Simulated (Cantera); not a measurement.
An adiabatic, constant-pressure homogeneous reactor starts with C2H4 : O2 : N2 = 1 : 4.92 : 16.7 (molar parts), equivalence ratio 0.61, at 1625 K and 2.86 atm. Integrator tolerance rtol = 1e-08.

Computed with Cantera and GRI-Mech 3.0 (53 species, 325 reactions). GRI-Mech 3.0 was tuned for natural gas; its chemistry of ethylene as a main component is partial and can be far from experiment.

Q: What does this change do: pressure from 2.86 atm to 6.32 atm?

A: 
```tsv
quantity	before	after
time of steepest temperature rise	8.89 µs	4.57 µs
temperature at 0.300 s	2761 K	2804 K
equilibrium temperature	2761 K	2804 K
x(C2H4) at 0.300 s	<1e-12 (gas-phase equilibrium <1e-12)	<1e-12 (gas-phase equilibrium <1e-12)
x(O2) at 0.300 s	0.0768 (gas-phase equilibrium 0.0768)	0.0757 (gas-phase equilibrium 0.0757)
x(H2O2) at 0.300 s	4.13e-7 (gas-phase equilibrium 4.13e-7)	6.72e-7 (gas-phase equilibrium 6.72e-7)
x(C2H6) at 0.300 s	<1e-12 (gas-phase equilibrium <1e-12)	<1e-12 (gas-phase equilibrium <1e-12)
x(H2) at 0.300 s	0.00298 (gas-phase equilibrium 0.00298)	0.00244 (gas-phase equilibrium 0.00244)
x(O) at 0.300 s	0.00762 (gas-phase equilibrium 0.00762)	0.00603 (gas-phase equilibrium 0.00603)
```

Q: What does this change do: C2H4 1 to 2.5 parts?

A: 
```csv
quantity,before,after
time of steepest temperature rise,8.89 µs,7.30 µs
temperature at 0.300 s,2761 K,3026 K
equilibrium temperature,2761 K,3026 K
x(C2H4) at 0.300 s,<1e-12 (gas-phase equilibrium <1e-12),<1e-12 (gas-phase equilibrium <1e-12)
x(O2) at 0.300 s,0.0768 (gas-phase equilibrium 0.0768),0.00316 (gas-phase equilibrium 0.00316)
x(H2O2) at 0.300 s,4.13e-7 (gas-phase equilibrium 4.13e-7),1.84e-7 (gas-phase equilibrium 1.84e-7)
x(C2H6) at 0.300 s,<1e-12 (gas-phase equilibrium <1e-12),<1e-12 (gas-phase equilibrium <1e-12)
x(H2) at 0.300 s,0.00298 (gas-phase equilibrium 0.00298),0.0551 (gas-phase equilibrium 0.0551)
x(O) at 0.300 s,0.00762 (gas-phase equilibrium 0.00762),0.00411 (gas-phase equilibrium 0.00411)
```
Above 3000 K some thermodynamic fits are extrapolated.
